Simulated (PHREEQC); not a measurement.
Part of a PHREEQC output (ion-association model, phreeqc.dat) (species under 1e-09 mol/kgw left out):

```
Initial solution 1.

-----------------------------Solution composition------------------------------

	Elements           Molality       Moles

	F                 1.300e-02   1.300e-02
	K                 1.300e-02   1.300e-02
	P                 1.200e-01   1.200e-01
	Si                3.200e-05   3.200e-05

----------------------------Description of solution----------------------------

                                       pH  =   1.707      Charge balance
                                       pe  =   4.000
    Specific Conductance (µS/cm,  25°C)  = 8863
                        Density (g/cm³)  =   1.00404
                               Volume (L)  =   1.00844
                        Activity of water  =   0.997
                 Ionic strength (mol/kgw)  =   3.565e-02
                       Mass of water (kg)  =   1.000e+00
                 Total alkalinity (eq/kg)  =  -1.200e-01
                       Temperature (°C)  =  25.00
                  Electrical balance (eq)  =   1.373e-16
 Percent error, 100*(Cat-|An|)/(Cat+|An|)  =   0.00
                               Iterations  =  13
                                  Total H  = 1.113723e+02
                                  Total O  = 5.598622e+01

----------------------------Distribution of species----------------------------

                                               Log       Log       Log    mole V
   Species          Molality    Activity  Molality  Activity     Gamma  cm³/mol

   H+              2.262e-02   1.962e-02    -1.646    -1.707    -0.062      0.00
   H2O             5.551e+01   9.971e-01     1.744    -0.001     0.000     18.07
F             1.300e-02
   HF              1.226e-02   1.236e-02    -1.912    -1.908     0.004     12.50
   F-              5.040e-04   4.200e-04    -3.298    -3.377    -0.079     -1.17
   SiF6-2          3.199e-05   1.625e-05    -4.495    -4.789    -0.294     43.16
   HF2-            2.370e-05   1.992e-05    -4.625    -4.701    -0.076     22.21
K             1.300e-02
   K+              1.300e-02   1.085e-02    -1.886    -1.965    -0.079      9.14
   KHPO4-          2.345e-09   1.986e-09    -8.630    -8.702    -0.072     38.30
P             1.200e-01
   H3PO4           8.498e-02   8.568e-02    -1.071    -1.067     0.004     47.41
   H2PO4-          3.502e-02   2.966e-02    -1.456    -1.528    -0.072     33.40
   HPO4-2          1.848e-07   9.389e-08    -6.733    -7.027    -0.294      7.30
   KHPO4-          2.345e-09   1.986e-09    -8.630    -8.702    -0.072     38.30
Si            3.200e-05
   SiF6-2          3.199e-05   1.625e-05    -4.495    -4.789    -0.294     43.16
   H4SiO4          1.295e-08   1.305e-08    -7.888    -7.884     0.004     52.08

------------------------------Saturation indices-------------------------------

  Phase               SI** log IAP   log K(298 K,   1 atm)

  Chalcedony       -4.33     -7.88   -3.55  SiO2
  H2(g)           -11.46    -14.56   -3.10  H2
  H2O(g)           -1.50     -0.00    1.50  H2O
  O2(g)           -60.36    -63.25   -2.89  O2
  Quartz           -3.90     -7.88   -3.98  SiO2
  SiO2(a)          -5.17     -7.88   -2.71  SiO2

**For a gas, SI = log10(fugacity). Fugacity = pressure * phi / 1 atm.
  For ideal gases, phi = 1.
```

Task: What share of the F does its main species hold, and what mean charge does dissolved F carry?

Result: HF holds 94 % of the F; over all its species the charge per F is -0.05.

No solid was allowed to form. SiF6-2 is the database's only silicon fluoride. Rows of some solids may be left out of the saturation table. The pe isn't typed and stays at its default of 4, so the indices of metals, sulfur and redox gases mean little.
